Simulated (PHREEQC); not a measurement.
Part of a PHREEQC output (ion-association model, wateq4f.dat) (species under 1e-09 mol/kgw left out):

```
Initial solution 1.

-----------------------------Solution composition------------------------------

	Elements           Molality       Moles

	B                 4.800e-04   4.800e-04
	Mn(2)             3.600e-01   3.600e-01
	N(5)              6.800e-01   6.800e-01
	Ni                3.400e-01   3.400e-01
	S(6)              3.600e-01   3.600e-01

----------------------------Description of solution----------------------------

                                       pH  =   5.790      Charge balance
                                       pe  =   4.000
                        Activity of water  =   0.975
                 Ionic strength (mol/kgw)  =   1.393e+00
                       Mass of water (kg)  =   1.000e+00
                 Total alkalinity (eq/kg)  =  -1.102e-16
                       Temperature (°C)  =  15.00
                  Electrical balance (eq)  =   2.512e-14
 Percent error, 100*(Cat-|An|)/(Cat+|An|)  =   0.00
                               Iterations  =   9
                                  Total H  = 1.110139e+02
                                  Total O  = 5.898766e+01

----------------------------Distribution of species----------------------------

                                               Log       Log       Log    mole V
   Species          Molality    Activity  Molality  Activity     Gamma  cm³/mol

   H+              2.198e-06   1.621e-06    -5.658    -5.790    -0.132      0.00
   OH-             4.846e-09   2.713e-09    -8.315    -8.567    -0.252     (0)
   H2O             5.551e+01   9.753e-01     1.744    -0.011     0.000     18.03
B             4.800e-04
   H3BO3           4.796e-04   6.610e-04    -3.319    -3.180     0.139     (0)
   H2BO3-          3.890e-07   1.943e-07    -6.410    -6.711    -0.301     (0)
Mn(2)         3.600e-01
   Mn+2            2.640e-01   5.095e-02    -0.578    -1.293    -0.714     (0)
   MnSO4           7.829e-02   1.079e-01    -1.106    -0.967     0.139     (0)
   Mn(NO3)2        1.769e-02   2.438e-02    -1.752    -1.613     0.139     (0)
   MnOH+           5.402e-07   3.391e-07    -6.267    -6.470    -0.202     (0)
N(5)          6.800e-01
   NO3-            6.446e-01   3.427e-01    -0.191    -0.465    -0.274     (0)
   Mn(NO3)2        1.769e-02   2.438e-02    -1.752    -1.613     0.139     (0)
Ni            3.400e-01
   NiSO4           1.749e-01   2.410e-01    -0.757    -0.618     0.139     (0)
   Ni+2            1.648e-01   9.314e-02    -0.783    -1.031    -0.248     (0)
   Ni(SO4)2-2      3.630e-04   2.052e-04    -3.440    -3.688    -0.248     (0)
   NiOH+           4.311e-06   3.738e-06    -5.365    -5.427    -0.062     (0)
   Ni(OH)2         2.448e-09   3.374e-09    -8.611    -8.472     0.139     (0)
S(6)          3.600e-01
   NiSO4           1.749e-01   2.410e-01    -0.757    -0.618     0.139     (0)
   SO4-2           1.061e-01   1.451e-02    -0.974    -1.838    -0.864     (0)
   MnSO4           7.829e-02   1.079e-01    -1.106    -0.967     0.139     (0)
   Ni(SO4)2-2      3.630e-04   2.052e-04    -3.440    -3.688    -0.248     (0)
   HSO4-           3.052e-06   1.854e-06    -5.515    -5.732    -0.216     (0)

------------------------------Saturation indices-------------------------------

  Phase               SI** log IAP   log K(288 K,   1 atm)

  Birnessite      -13.75     29.85   43.60  MnO2
  Bunsenite        -2.52     10.54   13.06  NiO
  H2(g)           -19.58    -22.69   -3.11  H2
  H2O(g)           -1.79     -0.01    1.78  H2O
  Hausmannite     -13.19     50.40   63.59  Mn3O4
  Manganite        -5.28     20.06   25.34  MnOOH
  MnSO4            -6.19     -3.13    3.06  MnSO4
  Morenosite       -0.51     -2.95   -2.43  NiSO4:7H2O
  Ni(OH)2           0.50     10.53   10.03  Ni(OH)2
  Ni4(OH)6SO4      -3.29     28.71   32.00  Ni4(OH)6SO4
  Nsutite         -12.72     29.85   42.56  MnO2
  O2(g)           -47.56    -50.37   -2.81  O2
  Pyrochroite      -4.93     10.27   15.20  Mn(OH)2
  Pyrolusite      -13.19     29.85   43.04  MnO2
  Retgersite       -0.87     -2.93   -2.07  NiSO4:6H2O

**For a gas, SI = log10(fugacity). Fugacity = pressure * phi / 1 atm.
  For ideal gases, phi = 1.
```

### Question
What share of the Mn does its main species hold, and what mean charge does dissolved Mn carry?

### Answer
Mn+2 holds 73 % of the Mn; over all its species the charge per Mn is 1.47.

No solid was allowed to form. Caution: at this ionic strength the ion-association model is outside its range; a Pitzer model would be the better tool where its parameters exist. In wateq4f.dat the enthalpy of Ni(OH)2 has the wrong sign, so its saturation index can't be trusted away from 25 °C. Rows of some solids may be left out of the saturation table. The pe isn't typed and stays at its default of 4, so the indices of metals, sulfur and redox gases mean little. Solids whose constants lack an enthalpy keep their 25 °C log K in the table.
